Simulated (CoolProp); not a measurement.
The fluid at 503.5 K and 21.1 MPa flows at 0.35 m/s in a round tube of 50 mm bore and 0.25 µm roughness, fully developed (64/Re and Nu = 3.66 if laminar; Colebrook and Gnielinski if turbulent). The same conditions are run with several fluids, on thermodynamics alone (safety and materials aside).

Values from CoolProp's reference Helmholtz-energy equation of state of each fluid (toluene: Lemmon 2006; methanol: de Reuck 1993; ethanol: Schroeder 2014; n-dodecane: Lemmon 2004; ethylbenzene: Zhou 2012).

Task: Rank toluene, methanol, ethanol, n-dodecane, ethylbenzene by Reynolds number, highest first.

Result: methanol (114000), ethanol (101000), toluene (80400), ethylbenzene (75900), n-dodecane (42800)

| fluid | Darcy friction factor | pressure drop (Pa/m) | heat-transfer coefficient (W/(m² K)) | mass flow (kg/h) |
|---|---|---|---|---|
| toluene | 0.0189 | 16.1 | 715 | 1720 |
| methanol | 0.0175 | 12.2 | 1390 | 1400 |
| ethanol | 0.0180 | 12.8 | 1150 | 1430 |
| n-dodecane | 0.0217 | 16.6 | 617 | 1550 |
| ethylbenzene | 0.0191 | 16.6 | 718 | 1760 |

Transport values come from each fluid's own correlations; those of ethylbenzene are estimates that may be off by 10 % or more.
